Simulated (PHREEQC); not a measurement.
PHREEQC input (ion-association model, wateq4f.dat):

```
SOLUTION_SPECIES
  PO4-3 + 3H+ = H3PO4  # constants of phreeqc.dat
    -log_k 21.721
    -delta_h -10.1 kJ
SOLUTION 1
  temp 25
  units mmol/kgw
  pH 7 charge
  B 2.6
  P 2.8
  K 5.82
  Cl 0.22
END
```

Output (species under 1e-08 mol/kgw left out):

```
Initial solution 1.

-----------------------------Solution composition------------------------------

	Elements           Molality       Moles

	B                 2.600e-03   2.600e-03
	Cl                2.200e-04   2.200e-04
	K                 5.820e-03   5.820e-03
	P                 2.800e-03   2.800e-03

----------------------------Description of solution----------------------------

                                       pH  =   8.154      Charge balance
                                       pe  =   4.000
                        Activity of water  =   1.000
                 Ionic strength (mol/kgw)  =   8.362e-03
                       Mass of water (kg)  =   1.000e+00
                 Total alkalinity (eq/kg)  =   2.800e-03
                       Temperature (°C)  =  25.00
                  Electrical balance (eq)  =   9.370e-13
 Percent error, 100*(Cat-|An|)/(Cat+|An|)  =   0.00
                               Iterations  =   8
                                  Total H  = 1.110230e+02
                                  Total O  = 5.552522e+01

----------------------------Distribution of species----------------------------

                                               Log       Log       Log    mole V
   Species          Molality    Activity  Molality  Activity     Gamma  cm³/mol

   OH-             1.573e-06   1.427e-06    -5.803    -5.845    -0.042     (0)
   H2O             5.551e+01   9.998e-01     1.744    -0.000     0.000     18.07
B             2.600e-03
   H3BO3           2.383e-03   2.388e-03    -2.623    -2.622     0.001     (0)
   H2BO3-          2.166e-04   1.960e-04    -3.664    -3.708    -0.043     (0)
Cl            2.200e-04
   Cl-             2.200e-04   1.997e-04    -3.658    -3.700    -0.042     (0)
K             5.820e-03
   K+              5.800e-03   5.265e-03    -2.237    -2.279    -0.042     (0)
   KHPO4-          1.985e-05   1.810e-05    -4.702    -4.742    -0.040     (0)
P             2.800e-03
   HPO4-2          2.561e-03   1.763e-03    -2.592    -2.754    -0.162     (0)
   H2PO4-          2.184e-04   1.991e-04    -3.661    -3.701    -0.040     (0)
   KHPO4-          1.985e-05   1.810e-05    -4.702    -4.742    -0.040     (0)
   PO4-3           2.627e-07   1.134e-07    -6.581    -6.946    -0.365     (0)

------------------------------Saturation indices-------------------------------

  Phase               SI** log IAP   log K(298 K,   1 atm)

  H2(g)           -24.31    -27.46   -3.15  H2
  H2O(g)           -1.51     -0.00    1.51  H2O
  O2(g)           -34.57    -37.46   -2.89  O2

**For a gas, SI = log10(fugacity). Fugacity = pressure * phi / 1 atm.
  For ideal gases, phi = 1.
```

Precipitation was switched off in this run. Species that the database lacks are ignored. H3PO4, which wateq4f.dat lacks, is added to it with the constant of phreeqc.dat. Rows of some solids may be left out of the saturation table. The pe isn't typed and stays at its default of 4, so the indices of metals, sulfur and redox gases mean little.
